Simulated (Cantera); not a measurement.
Cantera with NASA thermochemical tables; ideal gases at 1 bar, condensed phases pure. Values are per mole of reaction as written; species without (g) are pure solids or liquids, kept so even where they would boil at 1 bar.

Task: Between 675 and 2175 K, where is each reaction favourable under standard conditions?
- H2O2(g) + Sr → Sr(OH)2
- Sr(OH)2 + H2(g) + Cl2(g) → SrCl2 + 2 H2O(g)

Result: 
- H2O2(g) + Sr → Sr(OH)2: ΔG° is -705 kJ at 675 K and -527 kJ at 2175 K; it stays negative (K > 1). ΔH° is -733 kJ and ΔS° -95 J/K at 2175 K.
- Sr(OH)2 + H2(g) + Cl2(g) → SrCl2 + 2 H2O(g): ΔG° is -371 kJ at 675 K and -367 kJ at 2175 K; it stays negative (K > 1). ΔH° is -392 kJ and ΔS° -11 J/K at 2175 K.
